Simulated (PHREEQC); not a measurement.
Predominance of Pb at 25 °C: total Pb 0.003 mol/kgw, in an inert sodium salt; pH is set by adding NaOH or an inert acid, and the ionic strength runs from 0.12 to 0.55 mol/kgw over the map. No CO2 enters from the air. The second axis is log10 of total F in mol/kgw; Pb is present as Pb, under 0.21 atm of O2. Only these solids could form: PbF2, Litharge.  Each point names the form that holds most of the Pb.

All values are PHREEQC results (ion-association model, wateq4f.dat), not measurements.

```
log total F | pH from 1 to 9 in steps of 0.5
    -1 | AAACCCCCCCCCCCCCB
  -1.5 | AAAAACCCCCCCCCCBB
    -2 | AAAAAAAAAAAAAABBB
  -2.5 | AAAAAAAAAAAAAABBB
    -3 | AAAAAAAAAAAAAABBB
  -3.5 | AAAAAAAAAAAAAABBB
    -4 | AAAAAAAAAAAAAABBB
  -4.5 | AAAAAAAAAAAAAABBB
    -5 | AAAAAAAAAAAAAABBB
  -5.5 | AAAAAAAAAAAAAABBB
    -6 | AAAAAAAAAAAAAABBB
  -6.5 | AAAAAAAAAAAAAABBB
    -7 | AAAAAAAAAAAAAABBB
```

Key: A = Pb+2, B = Pb3(OH)4+2, C = PbF2 (solid).

Phases and species missing from the database can't appear, and slow reactions may keep a real system off this map.
